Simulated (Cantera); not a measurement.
Input: 1 mol acetone, 1 mol O₂, held at 1623.15 K and 133 Pa.

Method: chemical equilibrium by Gibbs-energy minimisation in Cantera with the NASA 1993 tables (ideal gas, pure condensed phases). Candidate condensed phases: C, C₆H₆, C₇H₈, C₈H₁₈, H₂O; 110 gas species. The feed counts by its element totals alone. Kinetics and transport are ignored.

Base state: CO 0.500, H₂ 0.499, H 0.00134 (mole fractions); condensed: gas only.

Problem. What changes in the equilibrium state with this change: O₂ from 1 to 0.0068 mol?

Solution. 
```json
[
 {"species": "H₂", "before": "0.499", "after": "0.746"},
 {"species": "CO", "before": "0.500", "after": "0.252"},
 {"species": "H", "before": "0.00134", "after": "0.00164"},
 {"species": "C₂H₂ (acetylene)", "before": "7.49e-7", "after": "2.60e-5"},
 {"species": "C(graphite), mol", "before": "0", "after": "1.99"}
]
```
